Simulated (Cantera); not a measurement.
A perfectly stirred reactor is fed with C₂H₄ : O₂ : N₂ = 1 : 3.19 : 12 (molar parts), equivalence ratio 0.94, at 0.217 atm; it is adiabatic with a 375 K inlet, and is followed from long to short residence time, starting on the burning branch (τ in s: 0.026, 0.013, 0.0061, 0.003, 0.0014, 0.00069, 0.00033, 0.00016, 7.7e-05, 3.7e-05, 1.8e-05, 8.6e-06, 4.1e-06).

Cantera simulation using GRI-Mech 3.0 (53 species, 325 reactions); the numbers are that mechanism's predictions, not measurements. GRI-Mech 3.0 was tuned for natural gas; its chemistry of ethylene as a main component is partial and can be far from experiment.

### Question
Predict: blow-out, bracketed by the residence times tried; x(C₂H₄) at τ = 26.0 ms; x(O₂) at τ = 26.0 ms; x(CO₂) at τ = 26.0 ms; x(CH₂) at τ = 26.0 ms; x(CH₄) at τ = 26.0 ms; x(C₂H₄) at τ = 0.330 ms; x(O₂) at τ = 0.330 ms; x(CO₂) at τ = 0.330 ms; x(CH₂) at τ = 0.330 ms; x(CH₄) at τ = 0.330 ms.

### Answer
- blow-out, bracketed by the residence times tried: burning at 0.160 ms, out at 77.0 µs
- x(C₂H₄) at τ = 26.0 ms: 6.20e-6
- x(O₂) at τ = 26.0 ms: 0.0280
- x(CO₂) at τ = 26.0 ms: 0.0873
- x(CH₂) at τ = 26.0 ms: 3.99e-7
- x(CH₄) at τ = 26.0 ms: 8.53e-8
- x(C₂H₄) at τ = 0.330 ms: 0.000395
- x(O₂) at τ = 0.330 ms: 0.0446
- x(CO₂) at τ = 0.330 ms: 0.0603
- x(CH₂) at τ = 0.330 ms: 1.13e-5
- x(CH₄) at τ = 0.330 ms: 5.79e-6
